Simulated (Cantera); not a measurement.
An adiabatic, constant-pressure homogeneous reactor starts with C₂H₄ : O₂ : N₂ = 1 : 2.31 : 8.68 (molar parts), equivalence ratio 1.3, at 1550 K and 7500 Torr.

Computed with Cantera and GRI-Mech 3.0 (53 species, 325 reactions). GRI-Mech 3.0 was tuned for natural gas; its chemistry of ethylene as a main component is partial and can be far from experiment. Above 3000 K some thermodynamic fits are extrapolated.

x: mole fraction; the columns are a selection and need not sum to one.

```json
[
 {"t (s)": "2.00e-6", "T (K)": "1550", "x C₂H₄": "0.0833", "x O₂": "0.193", "x HCO": "6.06e-7", "x HO₂": "3.54e-5", "x CH₄": "1.10e-6", "x N₂O": "9.93e-11"},
 {"t (s)": "5.70e-6", "T (K)": "2854", "x C₂H₄": "<1e-12", "x O₂": "?", "x HCO": "?", "x HO₂": "?", "x CH₄": "<1e-12", "x N₂O": "?"},
 {"t (s)": "1.62e-5", "T (K)": "3071", "x C₂H₄": "<1e-12", "x O₂": "0.00639", "x HCO": "7.60e-7", "x HO₂": "6.74e-6", "x CH₄": "<1e-12", "x N₂O": "1.04e-6"},
 {"t (s)": "4.62e-5", "T (K)": "3075", "x C₂H₄": "<1e-12", "x O₂": "0.00561", "x HCO": "7.38e-7", "x HO₂": "6.05e-6", "x CH₄": "<1e-12", "x N₂O": "1.10e-6"},
 {"t (s)": "0.000132", "T (K)": "3066", "x C₂H₄": "<1e-12", "x O₂": "0.00509", "x HCO": "7.38e-7", "x HO₂": "5.54e-6", "x CH₄": "<1e-12", "x N₂O": "1.18e-6"},
 {"t (s)": "0.000375", "T (K)": "3064", "x C₂H₄": "<1e-12", "x O₂": "0.00499", "x HCO": "7.38e-7", "x HO₂": "5.44e-6", "x CH₄": "<1e-12", "x N₂O": "1.21e-6"},
 {"t (s)": "0.00107", "T (K)": "3064", "x C₂H₄": "<1e-12", "x O₂": "0.00499", "x HCO": "7.38e-7", "x HO₂": "5.44e-6", "x CH₄": "<1e-12", "x N₂O": "1.21e-6"},
 {"t (s)": "0.00304", "T (K)": "3064", "x C₂H₄": "<1e-12", "x O₂": "0.00499", "x HCO": "7.38e-7", "x HO₂": "5.44e-6", "x CH₄": "<1e-12", "x N₂O": "1.21e-6"},
 {"t (s)": "0.00866", "T (K)": "3064", "x C₂H₄": "<1e-12", "x O₂": "0.00499", "x HCO": "7.38e-7", "x HO₂": "5.44e-6", "x CH₄": "<1e-12", "x N₂O": "1.21e-6"},
 {"t (s)": "0.0247", "T (K)": "3064", "x C₂H₄": "<1e-12", "x O₂": "0.00499", "x HCO": "7.38e-7", "x HO₂": "5.44e-6", "x CH₄": "<1e-12", "x N₂O": "1.21e-6"},
 {"t (s)": "0.0702", "T (K)": "3064", "x C₂H₄": "<1e-12", "x O₂": "0.00499", "x HCO": "7.38e-7", "x HO₂": "5.44e-6", "x CH₄": "<1e-12", "x N₂O": "1.21e-6"},
 {"t (s)": "0.200", "T (K)": "3064", "x C₂H₄": "<1e-12", "x O₂": "0.00499", "x HCO": "7.38e-7", "x HO₂": "5.44e-6", "x CH₄": "<1e-12", "x N₂O": "1.21e-6"}
]
```

### Question
Complete the blanks.

### Answer

- 5.70e-6, x O₂: 0.0117
- 5.70e-6, x HCO: 1.35e-6
- 5.70e-6, x HO₂: 1.07e-5
- 5.70e-6, x N₂O: 6.09e-7
